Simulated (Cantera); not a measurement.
## Thermodynamics of silicon carbide growth, feed SiCl4 + C2H2 + H2

A closed system holds: 1 mol SiCl4, 0.66 mol C2H2, a varied amount of H2, equilibrated at 700 Pa.

Cantera equilibrium calculation (NASA polynomials, part measured and part estimated; ideal gas, pure solids and liquids). Candidate condensed phases: C, C6H6, C7H8, C8H18, Si, SiC; 109 gas species. The tables' values for SiCl3 are old estimates. Rates play no part.

### Question
Map the stable condensed phases over T = 1950, 2000, 2050, 2100, 2150, 2200, 2250, 2300, 2350, 2400, 2450, 2500, 2550 K and n(H2) in mol = 4.4, 8.9, 18, 35, 70, 140, 280, 560, 1100.

### Answer
```
T in K \ n(H2) in mol
          4.4  8.9   18   35   70  140  280  560 1100
   2550     A    A    A    A    B    B    B    B    B
   2500     A    A    A    A    B    B    B    B    B
   2450     A    A    A    A    B    B    B    B    B
   2400     A    A    A    A    A    B    B    B    B
   2350     C    A    A    A    A    B    B    B    B
   2300     C    C    C    A    A    B    B    B    B
   2250     C    C    C    C    A    A    B    B    B
   2200     C    C    C    C    C    A    B    B    B
   2150     C    C    C    C    C    C    A    B    B
   2100     C    C    C    C    C    C    D    B    B
   2050     C    C    C    C    C    C    D    D    B
   2000     C    C    C    C    C    C    C    D    D
   1950     C    C    C    C    C    C    C    D    D
```
A: C; B: gas only; C: C + SiC; D: SiC.
